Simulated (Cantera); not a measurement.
Reactions in the system Ca-H-O-S

Cantera with NASA thermochemical tables; ideal gases at 1 bar, condensed phases pure. Values are per mole of reaction as written; species without (g) are pure solids or liquids, kept so even where they would boil at 1 bar.

2 Ca(OH)₂ ⇌ 2 OH(g) + 2 CaO + H₂(g)

```csv
T (K),ΔH° (kJ),ΔS° (J/K),ΔG° (kJ),log10 K
350,780.4,406.8,638.0,-95.22
400,779.8,405.2,617.7,-80.66
450,778.9,403.1,597.5,-69.35
500,777.9,401.0,577.4,-60.32
550,776.7,398.8,557.4,-52.94
600,775.5,396.6,537.5,-46.79
650,774.2,394.5,517.7,-41.60
700,772.8,392.4,498.1,-37.16
```

O₃(g) + CaS ⇌ CaO + SO₂(g)

| T (K) | ΔH° (kJ) | ΔS° (J/K) | ΔG° (kJ) | log10 K |
|---|---|---|---|---|
| 350 | -600.7 | -9.8 | -597.3 | 89.14 |
| 400 | -600.9 | -10.3 | -596.8 | 77.93 |
| 450 | -601.0 | -10.6 | -596.3 | 69.21 |
| 500 | -601.1 | -10.9 | -595.7 | 62.23 |
| 550 | -601.3 | -11.1 | -595.2 | 56.52 |
| 600 | -601.4 | -11.3 | -594.6 | 51.76 |
| 650 | -601.5 | -11.5 | -594.0 | 47.74 |
| 700 | -601.6 | -11.7 | -593.5 | 44.28 |
